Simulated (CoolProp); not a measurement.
A single-stage vapour-compression cycle with isopentane: evaporating at 325.15 K (dew point), condensing at 348.15 K (bubble point), superheat 2 K, subcooling 0 K, compressor efficiency 0.65, no pressure losses. Each further row changes one setting.

Computed with CoolProp (reference Helmholtz-energy equation of state, Lemmon 2006). It is a short technical equation, of lower accuracy than the large ones.

```
case                              cooling COP  pressure ratio  discharge temperature (K)  refrigerating effect (kJ/kg)  volumetric capacity (kJ/m³)
--------------------------------  -----------  --------------  -------------------------  ----------------------------  ---------------------------
as stated                                8.15            1.86                      348.5                           270                         1680
evaporating temperature 330.15 K         10.8            1.61                      348.7                           278                         1980
condensing temperature 343.15 K          10.7            1.64                      344.1                           283                         1760
subcooling 5 K                           8.54            1.86                      348.5                           283                         1760
superheat 12 K                           8.35            1.86                      358.5                           289                         1730
compressor efficiency 0.55               6.90            1.86                      351.5                           270                         1680
```
